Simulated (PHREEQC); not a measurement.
Predominance of Mn at 25 °C: total Mn 0.002 mol/kgw, in an inert sodium salt; pH is set by adding NaOH or an inert acid, and the ionic strength runs from 0.11 to 0.25 mol/kgw over the map. No CO2 enters from the air. The second axis is pe, inside the stability field of water, with full redox equilibrium. Only these solids could form: Pyrochroite, Pyrolusite, Manganite, Hausmannite, Bixbyite.  Each point names the form that holds most of the Mn.

All values are PHREEQC results (ion-association model, wateq4f.dat), not measurements.

Which form predominates at each of these points? (1) pH 12, pe -2.5 (Eh -0.15 V); (2) pH 13, pe -7 (Eh -0.41 V); (3) pH 13, pe 5 (Eh 0.30 V); (4) pH 13, pe -11.5 (Eh -0.68 V).

(1) Hausmannite (solid); (2) Pyrochroite (solid); (3) Pyrolusite (solid); (4) Pyrochroite (solid).

Phases and species missing from the database can't appear, and slow reactions may keep a real system off this map.
